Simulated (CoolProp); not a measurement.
A single-stage vapour-compression cycle with the fluid: evaporating at 295.15 K (dew point), condensing at 359.15 K (bubble point), superheat 0 K, subcooling 2 K, compressor efficiency 0.6, no pressure losses. The same conditions are run with several fluids, on thermodynamics alone (safety and materials aside).

The numbers come from the reference Helmholtz-energy equation of state of each fluid (propane: Lemmon 2009; isopentane: Lemmon 2006; R1336mzz(E): Akasaka 2023; R1234yf: Lemmon 2022; isohexane: Lemmon 2006; trans-2-butene: Lemmon 2005) in CoolProp.

```csv
fluid,cooling COP,pressure ratio,discharge temperature (K),refrigerating effect (kJ/kg),volumetric capacity (kJ/m³)
propane,1.40,3.97,379.3,144,2750
isopentane,1.94,6.40,360.1,197,496
R1336mzz(E),1.62,6.30,359.8,65.4,…
R1234yf,1.18,4.54,369.1,49.2,1710
isohexane,1.99,8.65,359.1,202,180
trans-2-butene,1.98,…,376.3,229,…
```

Task: Fill in the missing entries.

Result: 
- R1336mzz(E), volumetric capacity (kJ/m³): 819
- trans-2-butene, pressure ratio: 5.32
- trans-2-butene, volumetric capacity (kJ/m³): 1200

The compression ends wet for: isohexane.
